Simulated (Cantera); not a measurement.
Standard-state values (1 bar) from the NASA 1993 polynomials, evaluated with Cantera. Values are per mole of reaction as written; species without (g) are pure solids or liquids, kept so even where they would boil at 1 bar. TiO: taken at fixed stoichiometry.

Problem. Between 373 and 473 K, where is each reaction favourable under standard conditions?
- 4 TiOCl₂(g) = 2 TiCl₄ + 2 TiO + O₂(g)
- TiO₂ + 2 TiCl₃(g) = 3 TiCl₂ + 2 O(g)
- 2 TiO₂ + Ti₂O₃ = Ti₄O₇

Solution. 
- 4 TiOCl₂(g) = 2 TiCl₄ + 2 TiO + O₂(g): ΔG° is -324 kJ at 373 K and -278 kJ at 473 K; it stays negative (K > 1). ΔH° is -492 kJ and ΔS° -454 J/K at 473 K.
- TiO₂ + 2 TiCl₃(g) = 3 TiCl₂ + 2 O(g): ΔG° is 1012 kJ at 373 K and 1021 kJ at 473 K; it stays positive (K < 1). ΔH° is 983 kJ and ΔS° -79 J/K at 473 K.
- 2 TiO₂ + Ti₂O₃ = Ti₄O₇: ΔG° is -2 kJ at 373 K and -4 kJ at 473 K; it stays negative (K > 1). ΔH° is 4 kJ and ΔS° 17 J/K at 473 K.
